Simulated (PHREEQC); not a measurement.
PHREEQC input (ion-association model, wateq4f.dat):

```
SOLUTION 1
  temp 25
  units mol/kgw
  pH 7 charge
  N(-3) 0.14
  Si 0.00018
  K 0.00036
  C(4) 0.00038
  Na 0.00076
END
```

Output (species under 1e-12 mol/kgw left out):

```
Initial solution 1.

-----------------------------Solution composition------------------------------

	Elements           Molality       Moles

	C(4)              3.800e-04   3.800e-04
	K                 3.600e-04   3.600e-04
	N(-3)             1.400e-01   1.400e-01
	Na                7.600e-04   7.600e-04
	Si                1.800e-04   1.800e-04

----------------------------Description of solution----------------------------

                                       pH  =  11.222      Charge balance
                                       pe  =   4.000
                        Activity of water  =   0.998
                 Ionic strength (mol/kgw)  =   3.006e-03
                       Mass of water (kg)  =   1.000e+00
                 Total alkalinity (eq/kg)  =   1.411e-01
                       Total CO2 (mol/kg)  =   3.800e-04
                       Temperature (°C)  =  25.00
                  Electrical balance (eq)  =   1.949e-13
 Percent error, 100*(Cat-|An|)/(Cat+|An|)  =   0.00
                               Iterations  =   9
                                  Total H  = 1.114363e+02
                                  Total O  = 5.550985e+01

----------------------------Distribution of species----------------------------

                                               Log       Log       Log    mole V
   Species          Molality    Activity  Molality  Activity     Gamma  cm³/mol

   OH-             1.768e-03   1.664e-03    -2.752    -2.779    -0.026     (0)
   H+              6.341e-12   6.000e-12   -11.198   -11.222    -0.024      0.00
   H2O             5.551e+01   9.976e-01     1.744    -0.001     0.000     18.07
C(4)          3.800e-04
   CO3-2           3.398e-04   2.687e-04    -3.469    -3.571    -0.102     (0)
   HCO3-           3.645e-05   3.437e-05    -4.438    -4.464    -0.025     (0)
   NaCO3-          3.780e-06   3.565e-06    -5.423    -5.448    -0.025     (0)
   NaHCO3          1.376e-08   1.377e-08    -7.861    -7.861     0.000     (0)
   CO2             4.645e-10   4.648e-10    -9.333    -9.333     0.000     (0)
K             3.600e-04
   K+              3.600e-04   3.389e-04    -3.444    -3.470    -0.026     (0)
N(-3)         1.400e-01
   NH3             1.385e-01   1.385e-01    -0.859    -0.859     0.000     (0)
   NH4+            1.548e-03   1.458e-03    -2.810    -2.836    -0.026     (0)
Na            7.600e-04
   Na+             7.562e-04   7.125e-04    -3.121    -3.147    -0.026     (0)
   NaCO3-          3.780e-06   3.565e-06    -5.423    -5.448    -0.025     (0)
   NaHCO3          1.376e-08   1.377e-08    -7.861    -7.861     0.000     (0)
Si            1.800e-04
   H3SiO4-         1.711e-04   1.612e-04    -3.767    -3.793    -0.026     (0)
   H4SiO4          6.553e-06   6.558e-06    -5.184    -5.183     0.000     (0)
   H2SiO4-2        2.311e-06   1.827e-06    -5.636    -5.738    -0.102     (0)

------------------------------Saturation indices-------------------------------

  Phase               SI** log IAP   log K(298 K,   1 atm)

  Chalcedony       -1.63     -5.18   -3.55  SiO2
  CO2(g)           -7.86     -9.33   -1.47  CO2
  Cristobalite     -1.59     -5.18   -3.59  SiO2
  H2(g)           -30.44    -33.59   -3.15  H2
  H2O(g)           -1.51     -0.00    1.51  H2O
  Nahcolite        -7.06     -7.61   -0.55  NaHCO3
  Natron           -8.56     -9.88   -1.31  Na2CO3:10H2O
  NH3(g)           -2.63     -0.86    1.77  NH3
  O2(g)           -22.30    -25.19   -2.89  O2
  Quartz           -1.20     -5.18   -3.98  SiO2
  Silicagel        -2.16     -5.18   -3.02  SiO2
  SiO2(a)          -2.47     -5.18   -2.71  SiO2
  Thermonatrite    -9.99     -9.87    0.12  Na2CO3:H2O
  Trona           -16.68    -17.48   -0.80  NaHCO3:Na2CO3:2H2O

**For a gas, SI = log10(fugacity). Fugacity = pressure * phi / 1 atm.
  For ideal gases, phi = 1.
```

Precipitation was switched off in this run. Rows of some solids may be left out of the saturation table. The pe isn't typed and stays at its default of 4, so the indices of metals, sulfur and redox gases mean little.
